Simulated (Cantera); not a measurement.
**Equilibrium for titanium nitride, carbide and oxide coatings: Ti + N₂ + H₂**

Charge: 1 mol Ti, 1.6 mol N₂, 6.3 mol H₂, at 1150 K and 180 Torr.

Method: chemical equilibrium by Gibbs-energy minimisation in Cantera with the NASA 1993 tables (ideal gas, pure condensed phases). Candidate condensed phases: Ti, TiN; 10 gas species. TiN: taken at fixed stoichiometry. Equilibrium is a limit: real reactors are often held back by kinetics, nucleation or transport.

The x(H₂) comes out as 0.851, the x(N₂) is 0.149 and the x(NH₃) is 1.77e-5. The n(TiN(s)) is 1.00 mol. The gas amount comes out as 7.400 mol and the log10 activity of Ti(α) (absent) is -9.68.
